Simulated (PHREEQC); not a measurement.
Consider water at 25 °C with 39 mmol/kgw NaCl, 0.35 mmol/kgw MgSO4 and 1.5 mmol/kgw LiCl. Closed to the air; pH follows from the charge balance.

All values are PHREEQC results (Pitzer model, pitzer.dat), not measurements.

Give the saturation index SI = log(IAP/K) of Halite (NaCl), Mirabilite (Na2SO4:10H2O), Epsomite (MgSO4:7H2O), before anything precipitates. Which could form?

Halite -4.54; Mirabilite -5.56; Epsomite -5.75. All of them are undersaturated.

A positive SI says that a solid can form, not how fast.
